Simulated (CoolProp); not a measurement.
R1234yf at 293.15 K and 0.269 MPa is throttled through a valve to 0.167 MPa with no heat exchange. Each further row changes one setting.

Model: reference Helmholtz-energy equation of state, Lemmon 2022, in CoolProp.

```csv
case,temperature change (K),final density (kg/m³)
as stated,?,?
outlet pressure 0.0501 MPa,-4.4,?
outlet pressure 0.217 MPa,-1.1,?
```

Question: Complete the blanks.

Answer: 
- as stated, temperature change (K): -2.1
- as stated, final density (kg/m³): 8.20
- outlet pressure 0.0501 MPa, final density (kg/m³): 2.41
- outlet pressure 0.217 MPa, final density (kg/m³): 10.7
